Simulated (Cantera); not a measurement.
Cantera run:

```python
import numpy as np
import cantera as ct

gas_names = """
    O2 N2
""".split()
cond_names = """
    Cr(cr) CrN(s) Cr2N(s) Cr2O3(s)
""".split()


def load(file, names, dense=False):
    # The tables refer to 1 bar. Condensed volumes are neglected.
    table = {s.name: s for s in ct.Species.list_from_file(file)}
    out = []
    for n in names:
        d = dict(table[n].input_data)
        d["thermo"] = dict(d["thermo"], **{"reference-pressure": 1e5})
        if dense:
            d["equation-of-state"] = {"model": "constant-volume", "density": "1e6 g/cm^3"}
        out.append(ct.Species.from_dict(d))
    return out


species = {s.name: s for s in load("nasa_gas.yaml", gas_names) + load("nasa_condensed.yaml", cond_names)}
T = 1400
g = {n: (s.thermo.h(T) - T * s.thermo.s(T)) / (ct.gas_constant * T * np.log(10)) for n, s in species.items()}
valid = cond_names  # the entries whose range holds T


def stable(la, lb):
    # potentials (over RT ln 10) of the two non-metals from log10 p(O2) and log10 p(N2) in bar
    mu = {}
    mu["O"] = (g["O2"] + la) / 2
    mu["N"] = (g["N2"] + lb) / 2
    cost = {}
    for n in valid:
        c = species[n].composition
        cost[n] = (g[n] - sum(c.get(e, 0) * m for e, m in mu.items())) / c["Cr"]
    return min(cost, key=cost.get)


results = []
for lb in [1, -1.1, -3.2, -5.4, -7.5, -9.6, -11.8, -13.9, -16]:
    row = [stable(la, lb) for la in [-32, -30.1, -28.2, -26.4, -24.5, -22.6, -20.7, -18.8, -16.9, -15.1, -13.2, -11.3, -9.4, -7.5, -5.6, -3.8, -1.9, 0]]
    results.append(row)
    print(f"{lb:6.1f}  " + " ".join(f"{valid.index(n):x}" for n in row))
print("key: " + ", ".join(f"{i:x} {n}" for i, n in enumerate(valid)))
```

Result:

```
   1.0  1 1 1 1 1 1 1 1 3 3 3 3 3 3 3 3 3 3
  -1.1  2 2 2 2 2 2 2 3 3 3 3 3 3 3 3 3 3 3
  -3.2  0 0 0 0 0 0 0 3 3 3 3 3 3 3 3 3 3 3
  -5.4  0 0 0 0 0 0 0 3 3 3 3 3 3 3 3 3 3 3
  -7.5  0 0 0 0 0 0 0 3 3 3 3 3 3 3 3 3 3 3
  -9.6  0 0 0 0 0 0 0 3 3 3 3 3 3 3 3 3 3 3
 -11.8  0 0 0 0 0 0 0 3 3 3 3 3 3 3 3 3 3 3
 -13.9  0 0 0 0 0 0 0 3 3 3 3 3 3 3 3 3 3 3
 -16.0  0 0 0 0 0 0 0 3 3 3 3 3 3 3 3 3 3 3
key: 0 Cr(cr), 1 CrN(s), 2 Cr2N(s), 3 Cr2O3(s)
```

Cantera with NASA thermochemical tables; ideal gases at 1 bar, condensed phases pure.
